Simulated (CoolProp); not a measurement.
The fluid at 409.58 K and 1.42 MPa is throttled through a valve to 0.593 MPa with no heat exchange. The same conditions are run with several fluids, on thermodynamics alone (safety and materials aside).

The numbers come from the reference Helmholtz-energy equation of state of each fluid (hydrogen chloride: Thol 2018; 1-butene: Lemmon 2005; R245fa: Akasaka 2015; n-perfluorobutane: Gao 2022; R21: Platzer 1990) in CoolProp. The equations of Platzer and Polt are older, rougher fits.

| fluid | temperature change (K) | final density (kg/m³) |
|---|---|---|
| hydrogen chloride | -6.6 | 6.54 |
| 1-butene | -9.2 | 10.7 |
| R245fa | -9.9 | 25.8 |
| n-perfluorobutane | -6.4 | 45.5 |
| R21 | -14.5 | 19.9 |
